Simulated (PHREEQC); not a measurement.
Ca(OH)2 is added in steps, without added water, to 1 kg of water holding 0.0055 mol AgNO3, 0.0071 mol HF and 0.0037 mol Cu(NO3)2, at 25 °C. Oxygen alone is held at its pressure in air (log pO2 = -0.68). The system is closed to CO2. Solids allowed: Fluorite, Portlandite, Tenorite, Cu2(OH)3NO3, Ag2O, CuF2:2H2O. Others were left out.

Base run: PHREEQC, ion-association model, wateq4f.dat. Each further column changes one thing. The table gives pH.

```csv
Ca(OH)2 added (mol),base,HF from 0.0071 to 0.071 mol/kgw,AgNO3 replaced by Ag2SO4 at the same molality,temperature from 25 to 55 °C,no solid may form
0,2.73,2.19,2.78,2.83,2.73
0.0011,2.83,2.19,2.88,2.93,3.03
0.0022,2.99,2.20,3.05,3.11,3.42
0.0033,3.58,2.21,3.65,3.72,4.27
0.0044,5.19,2.22,4.95,4.69,6.41
0.0055,5.30,2.22,5.20,4.79,7.04
0.0066,5.51,2.23,6.24,5.01,7.67
0.0077,8.69,2.24,8.37,8.34,10.70
0.0088,8.97,2.25,8.48,8.62,11.22
0.0099,9.88,2.26,8.62,9.40,11.45
0.011,11.21,2.27,8.83,10.39,11.59
```

The database's constant for dissolved Cu(OH)2 is higher than later reviews accept. wateq4f.dat counts part of the HF as a dimer, H2F2, which phreeqc.dat doesn't know; its constant is uncertain. Constants without temperature data keep their 25 °C values here. In at least one series the solution becomes supersaturated in solids that the run did not let form, among them Fluorite, Tenorite, Cu2(OH)3NO3, Ag2O. Solids allowed in the column 'AgNO3 replaced by Ag2SO4 at the same molality': Gypsum, Fluorite, Portlandite, Tenorite, Brochantite, Antlerite, Cu2(OH)3NO3, Ag2O, Ag2SO4, Chalcanthite, CuF2:2H2O.
